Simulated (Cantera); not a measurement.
A perfectly stirred reactor is fed with CH₄ : H₂O = 0.7 : 0.58 (molar parts), at 135 Torr; it is held at 1850 K, and followed from long to short residence time.

Cantera simulation using GRI-Mech 3.0 (53 species, 325 reactions); the numbers are that mechanism's predictions, not measurements.

One state of this run: x CH₄ = 0.0420; x H₂O = 0.193; x CH₂CO = 6.60e-5; x HCO = 4.58e-8; x H₂O₂ = 4.68e-12; x H = 0.000862. x: mole fraction; the columns are a selection and need not sum to one.

Problem. Which value of τ (s) does it belong to?
A) 0.11
B) 0.0023
C) 1.4
D) 0.00064

Solution. A, 0.11
